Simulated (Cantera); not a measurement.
A perfectly stirred reactor is fed with C₂H₄ : O₂ : N₂ = 1 : 5.88 : 22.1 (molar parts), equivalence ratio 0.51, at 1000000 Pa; it is adiabatic with a 625 K inlet, and is followed from long to short residence time, starting on the burning branch (τ in s: 0.22, 0.066, 0.02, 0.0059, 0.0018, 0.00053, 0.00016, 4.7e-05, 1.4e-05, 4.2e-06).

Computed with Cantera and GRI-Mech 3.0 (53 species, 325 reactions). GRI-Mech 3.0 was tuned for natural gas; its chemistry of ethylene as a main component is partial and can be far from experiment.

What does this change do: C2H4 1 to 0.65 parts?


```csv
quantity,before,after
"blow-out, bracketed by the residence times tried","burning at 47.0 µs, out at 14.0 µs","burning at 1.80 ms, out at 0.530 ms"
x(C₂H₄) at τ = 0.220 s,6.77e-7,5.43e-6
x(O₂) at τ = 0.220 s,0.0992,0.137
x(HCO) at τ = 0.220 s,4.96e-10,4.22e-10
x(NO₂) at τ = 0.220 s,7.46e-7,6.45e-8
x(N₂O) at τ = 0.220 s,7.20e-7,1.11e-6
x(C₂H₄) at τ = 0.530 ms,6.06e-5,0.0227
x(O₂) at τ = 0.530 ms,0.101,0.205
x(HCO) at τ = 0.530 ms,2.42e-7,<1e-12
x(NO₂) at τ = 0.530 ms,1.81e-7,<1e-12
x(N₂O) at τ = 0.530 ms,4.17e-6,<1e-12
```

What does this change do: pressure from 1000000 Pa to 580000 Pa?


```tsv
quantity	before	after
blow-out, bracketed by the residence times tried	burning at 47.0 µs, out at 14.0 µs	burning at 47.0 µs, out at 14.0 µs
x(C₂H₄) at τ = 0.220 s	6.77e-7	9.49e-7
x(O₂) at τ = 0.220 s	0.0992	0.0992
x(HCO) at τ = 0.220 s	4.96e-10	8.36e-10
x(NO₂) at τ = 0.220 s	7.46e-7	4.70e-7
x(N₂O) at τ = 0.220 s	7.20e-7	5.90e-7
x(C₂H₄) at τ = 0.530 ms	6.06e-5	6.29e-5
x(O₂) at τ = 0.530 ms	0.101	0.101
x(HCO) at τ = 0.530 ms	2.42e-7	4.42e-7
x(NO₂) at τ = 0.530 ms	1.81e-7	1.06e-7
x(N₂O) at τ = 0.530 ms	4.17e-6	3.06e-6
```
